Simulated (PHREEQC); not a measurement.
Consider water at 25 °C with 0.29 mol/kgw H2SO4, 0.014 mol/kgw KHSO4 and 0.00032 mol/kgw Fe2(SO4)3. Closed to the air; pH follows from the charge balance.

Model: ion-association model, wateq4f.dat, run in PHREEQC.

Task: Give the saturation index SI = log(IAP/K) of Hematite (Fe2O3), Goethite (FeOOH), before anything precipitates. Which could form?

Result: Hematite -3.86; Goethite -2.94. All of them are undersaturated. (pH 0.60.)

A positive SI says that a solid can form, not how fast.
